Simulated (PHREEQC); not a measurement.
PHREEQC input (ion-association model, phreeqc.dat):

```
SOLUTION 1
  temp 20
  units mol/kgw
  pH 7 charge
  S(-2) 0.0087
  Na 0.0087
  Cl 0.032
  Zn 0.016
END
```

Output (species under 1e-12 mol/kgw left out):

```
Initial solution 1.

-----------------------------Solution composition------------------------------

	Elements           Molality       Moles

	Cl                3.200e-02   3.200e-02
	Na                8.700e-03   8.700e-03
	S(-2)             8.700e-03   8.700e-03
	Zn                1.600e-02   1.600e-02

----------------------------Description of solution----------------------------

                                       pH  =   5.591      Charge balance
                                       pe  =   4.000
    Specific Conductance (µS/cm,  20°C)  = 3051
                        Density (g/cm³)  =   1.00059
                               Volume (L)  =   1.00208
                        Activity of water  =   0.999
                 Ionic strength (mol/kgw)  =   4.288e-02
                       Mass of water (kg)  =   1.000e+00
                 Total alkalinity (eq/kg)  =   8.700e-03
                       Temperature (°C)  =  20.00
                  Electrical balance (eq)  =   1.222e-17
 Percent error, 100*(Cat-|An|)/(Cat+|An|)  =   0.00
                               Iterations  =  14
                                  Total H  = 1.110211e+02
                                  Total O  = 5.550622e+01

----------------------------Distribution of species----------------------------

                                               Log       Log       Log    mole V
   Species          Molality    Activity  Molality  Activity     Gamma  cm³/mol

   H+              2.979e-06   2.565e-06    -5.526    -5.591    -0.065      0.00
   OH-             3.240e-09   2.667e-09    -8.489    -8.574    -0.085     -4.13
   H2O             5.551e+01   9.990e-01     1.744    -0.000     0.000     18.05
Cl            3.200e-02
   Cl-             3.161e-02   2.609e-02    -1.500    -1.583    -0.083     18.06
   ZnCl+           3.720e-04   3.077e-04    -3.430    -3.512    -0.082    -19.21
   ZnCl2           8.156e-06   8.237e-06    -5.089    -5.084     0.004    112.53
   ZnOHCl          1.827e-06   1.845e-06    -5.738    -5.734     0.004     (0)
   ZnCl3-          2.827e-07   2.339e-07    -6.549    -6.631    -0.082     16.29
   ZnCl4-2         6.037e-09   2.938e-09    -8.219    -8.532    -0.313    145.19
Na            8.700e-03
   Na+             8.700e-03   7.261e-03    -2.060    -2.139    -0.079     -1.51
S(-2)         8.700e-03
   Zn(HS)2         4.350e-03   4.393e-03    -2.362    -2.357     0.004     (0)
   H2S             7.881e-07   7.959e-07    -6.103    -6.099     0.004     37.14
   HS-             3.685e-08   3.033e-08    -7.434    -7.518    -0.085     20.51
   Zn(HS)3-        2.317e-09   1.926e-09    -8.635    -8.715    -0.080     (0)
Zn            1.600e-02
   Zn+2            1.127e-02   5.483e-03    -1.948    -2.261    -0.313    -24.56
   Zn(HS)2         4.350e-03   4.393e-03    -2.362    -2.357     0.004     (0)
   ZnCl+           3.720e-04   3.077e-04    -3.430    -3.512    -0.082    -19.21
   ZnCl2           8.156e-06   8.237e-06    -5.089    -5.084     0.004    112.53
   ZnOH+           1.916e-06   1.592e-06    -5.718    -5.798    -0.080     (0)
   ZnOHCl          1.827e-06   1.845e-06    -5.738    -5.734     0.004     (0)
   ZnCl3-          2.827e-07   2.339e-07    -6.549    -6.631    -0.082     16.29
   Zn(OH)2         1.037e-08   1.047e-08    -7.984    -7.980     0.004     (0)
   ZnCl4-2         6.037e-09   2.938e-09    -8.219    -8.532    -0.313    145.19
   Zn(HS)3-        2.317e-09   1.926e-09    -8.635    -8.715    -0.080     (0)

------------------------------Saturation indices-------------------------------

  Phase               SI** log IAP   log K(293 K,   1 atm)

  H2(g)           -19.22    -22.31   -3.09  H2
  H2O(g)           -1.63     -0.00    1.63  H2O
  H2S(g)           -5.10    -13.11   -8.00  H2S
  Halite           -5.29     -3.72    1.57  NaCl
  O2(g)           -46.55    -49.40   -2.85  O2
  Sphalerite        7.53     -4.19  -11.72  ZnS
  Sulfur            8.08     13.08    5.00  S
  Zn(OH)2(e)       -2.58      8.92   11.50  Zn(OH)2

**For a gas, SI = log10(fugacity). Fugacity = pressure * phi / 1 atm.
  For ideal gases, phi = 1.
```

No solid was allowed to form. Saturation is exceeded, for instance for Sphalerite (slow to form); the values hold only as long as no solid forms. Complexes and solids missing from the database can't appear. Rows of some solids may be left out of the saturation table. The pe isn't typed and stays at its default of 4, so the indices of metals, sulfur and redox gases mean little.
